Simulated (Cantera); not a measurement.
A closed system holds: 1 mol Ti(OiPr)4, 3.4 mol H2, 8.6 mol N2, equilibrated at 90.0 Torr.

Equilibrium computed with Cantera from the NASA thermochemical tables; the gas is ideal and each condensed phase is pure. Candidate condensed phases: C, C6H6, C7H8, C8H18, H2O, Ti, TiC, TiN, TiO, TiO2, Ti2O3, Ti3O5, Ti4O7; 139 gas species. The feed counts by its element totals alone. Mutual solubility and eutectic melting of coexisting phases are not modelled. TiN, TiC: taken at fixed stoichiometry. Condensed phases not in the tables: solid solutions among these carbides, nitrides and lower oxides. Rates play no part.

Problem. At 1598 K, list the 4 most abundant gas species with their mole fractions, and the condensed phases.

Solution. H2 0.580, N2 0.285, CO 0.134, HCN 0.000822. Condensed: C(graphite) + TiC(s) + TiN(s).
